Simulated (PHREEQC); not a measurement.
0.041 g of hydrous ferric oxide (600 m²/g; 0.2 weak and 0.005 strong sites per Fe, Dzombak-Morel constants, diffuse double layer) in 1 kg of water with 0.3 mol/kgw of an inert sodium salt and 2.8e-05 mol CaCl2, 1.4e-05 mol CuSO4 and 3.8e-06 mol MnCl2, at 25 °C; the pH is set by adding NaOH or the inert anion's acid. No oxygen is let in. CO2 from the air is kept out. No solid was allowed to form.

The numbers come from PHREEQC with the ion-association model, wateq4f.dat.

```tsv
pH	Ca sorbed (%)	S sorbed (%)	Cu sorbed (%)	Mn sorbed (%)	surface charge σ (C/m²)
4	0.0	33.3	0.3	0.0	0.315
4.5	0.0	…	2.4	0.0	0.293
5	0.0	20.7	12.0	0.0	0.254
5.5	0.0	11.7	34.1	0.0	0.207
6	0.0	5.2	71.8	0.0	…
6.5	0.0	1.9	93.5	0.2	…
7	0.0	0.6	98.4	1.4	…
7.5	0.0	0.1	98.9	8.1	0.051
8	0.1	0.0	98.5	32.9	0.024
8.5	0.8	0.0	97.5	72.0	0.000
9	4.2	0.0	…	93.3	-0.025
9.5	16.8	0.0	…	98.4	-0.048
10	39.6	0.0	78.0	99.5	-0.069
```

Complete the blanks.


- 4.5, S sorbed (%): 28.7
- 6, surface charge σ (C/m²): 0.162
- 6.5, surface charge σ (C/m²): 0.121
- 7, surface charge σ (C/m²): 0.083
- 9, Cu sorbed (%): 95.8
- 9.5, Cu sorbed (%): 91.5

Along this series the solution becomes supersaturated in solids that the run did not let form, among them Tenorite. The database's constant for dissolved Cu(OH)2 is higher than later reviews accept.
